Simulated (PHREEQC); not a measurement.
0.074 g of hydrous ferric oxide (600 m²/g; 0.2 weak and 0.005 strong sites per Fe, Dzombak-Morel constants, diffuse double layer) in 1 kg of water with 0.05 mol/kgw of an inert sodium salt and 0.0031 mmol/kgw MnCl2 and 0.00076 mmol/kgw NaAsO2, at 25 °C; the pH is set by adding NaOH or the inert anion's acid. The system is closed to oxygen. The system is closed to CO2. Precipitation was switched off in this run.

Base run: PHREEQC, ion-association model, wateq4f.dat. Each further column changes one thing. The table gives As sorbed (%).

```json
[
 {"pH": "3", "base": "60.6", "no electrostatic term (-no_edl)": "0.2", "background salt from 0.05 to 0.005 mol/kgw": "88.5", "oxide from 0.074 to 0.37 g/kgw": "88.5"},
 {"pH": "3.75", "base": "86.0", "no electrostatic term (-no_edl)": "1.2", "background salt from 0.05 to 0.005 mol/kgw": "94.6", "oxide from 0.074 to 0.37 g/kgw": "96.9"},
 {"pH": "4.5", "base": "93.7", "no electrostatic term (-no_edl)": "6.6", "background salt from 0.05 to 0.005 mol/kgw": "96.2", "oxide from 0.074 to 0.37 g/kgw": "98.7"},
 {"pH": "4.88", "base": "95.2", "no electrostatic term (-no_edl)": "14.4", "background salt from 0.05 to 0.005 mol/kgw": "96.6", "oxide from 0.074 to 0.37 g/kgw": "99.0"},
 {"pH": "5.62", "base": "96.4", "no electrostatic term (-no_edl)": "47.5", "background salt from 0.05 to 0.005 mol/kgw": "96.9", "oxide from 0.074 to 0.37 g/kgw": "99.3"},
 {"pH": "6.38", "base": "96.9", "no electrostatic term (-no_edl)": "82.5", "background salt from 0.05 to 0.005 mol/kgw": "97.0", "oxide from 0.074 to 0.37 g/kgw": "99.4"},
 {"pH": "7.12", "base": "97.0", "no electrostatic term (-no_edl)": "94.5", "background salt from 0.05 to 0.005 mol/kgw": "97.0", "oxide from 0.074 to 0.37 g/kgw": "99.4"},
 {"pH": "7.5", "base": "97.0", "no electrostatic term (-no_edl)": "96.2", "background salt from 0.05 to 0.005 mol/kgw": "97.0", "oxide from 0.074 to 0.37 g/kgw": "99.4"},
 {"pH": "8.25", "base": "96.6", "no electrostatic term (-no_edl)": "96.6", "background salt from 0.05 to 0.005 mol/kgw": "96.6", "oxide from 0.074 to 0.37 g/kgw": "99.3"},
 {"pH": "9", "base": "94.6", "no electrostatic term (-no_edl)": "91.3", "background salt from 0.05 to 0.005 mol/kgw": "94.9", "oxide from 0.074 to 0.37 g/kgw": "98.9"}
]
```

The oxide is taken as insoluble; below pH 4 it would dissolve.
